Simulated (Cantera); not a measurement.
# (CH₃)₂SiCl₂ + C₃H₈ + H₂ (silicon carbide growth)

Input: 1 mol (CH₃)₂SiCl₂, 0.95 mol C₃H₈, a varied amount of H₂, at 13.3 mbar.

Method: chemical equilibrium by Gibbs-energy minimisation in Cantera with the NASA 1993 tables (ideal gas, pure condensed phases). Candidate condensed phases: C, C₆H₆, C₇H₈, C₈H₁₈, Si, SiC; 109 gas species. The feed counts by its element totals alone. The tables' values for SiCl₃ are old estimates. The numbers say what is thermodynamically allowed, not how fast it happens.

Stable condensed phases:

```
T in °C \ n(H₂) in mol
          10  17  28  47  78 130 210 350 590 970
   2075    A   A   A   B   B   B   B   B   C   C
   1975    A   A   A   A   A   B   B   B   B   C
   1875    A   A   A   A   A   A   A   A   B   B
   1775    A   A   A   A   A   A   A   A   A   A
   1675    A   A   A   A   A   A   A   A   A   A
   1575    A   A   A   A   A   A   A   A   A   A
   1475    A   A   A   A   A   A   A   A   A   A
   1375    A   A   A   A   A   A   A   A   A   A
   1275    A   A   A   A   A   A   A   A   A   A
   1175    A   A   A   A   A   A   A   A   A   A
   1075    A   A   A   A   A   A   A   A   A   A
    975    A   A   A   A   A   A   A   A   A   A
```

A: C + SiC; B: C; C: gas only.
